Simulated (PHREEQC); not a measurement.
**Metal-bearing waste water (model solution)**

Make-up at 25 °C: 0.003 mol/kgw Pb(NO3)2, 0.063 mol/kgw NiCl2, 0.21 mol/kgw NaH2PO4 and 0.012 mol/kgw Na2SO4. Closed to the air; pH follows from the charge balance.

Model: ion-association model, wateq4f.dat, run in PHREEQC.

```
Quantity                  Result
-----------------  -------------
pH                          4.34
ionic strength     0.411 mol/kgw
activity of water          0.989
```

```json
[
 {"species": "Na+", "molality": "0.232", "activity": "0.166", "log γ": "-0.147"},
 {"species": "H2PO4-", "molality": "0.208", "activity": "0.146", "log γ": "-0.153"},
 {"species": "Cl-", "molality": "0.119", "activity": "0.0780", "log γ": "-0.182"},
 {"species": "Ni+2", "molality": "0.0543", "activity": "0.0155", "log γ": "-0.545"},
 {"species": "SO4-2", "molality": "0.00627", "activity": "0.00139", "log γ": "-0.654"},
 {"species": "NO3-", "molality": "0.00597", "activity": "0.00377", "log γ": "-0.200"},
 {"species": "NiCl+", "molality": "0.00414", "activity": "0.00303", "log γ": "-0.136"},
 {"species": "NiSO4", "molality": "0.00382", "activity": "0.00420", "log γ": "0.041"},
 {"species": "NaSO4-", "molality": "0.00164", "activity": "0.00116", "log γ": "-0.153"},
 {"species": "PbCl+", "molality": "0.00142", "activity": "0.00104", "log γ": "-0.136"},
 {"species": "Pb+2", "molality": "0.00118", "activity": "0.000335", "log γ": "-0.545"},
 {"species": "H3PO4", "molality": "0.000891", "activity": "0.000979", "log γ": "0.041"},
 {"species": "HPO4-2", "molality": "0.000867", "activity": "0.000200", "log γ": "-0.637"},
 {"species": "NiCl2", "molality": "0.000780", "activity": "0.000857", "log γ": "0.041"},
 {"species": "PbSO4", "molality": "0.000239", "activity": "0.000262", "log γ": "0.041"}
]
```

Precipitation was switched off in this run. Examples of supersaturated solids here: Clpyromorphite, Hxypyromorphite. Others may be too. H3PO4, which wateq4f.dat lacks, is added to it with the constant of phreeqc.dat. The database has no phosphate complexes of Pb, Ni.
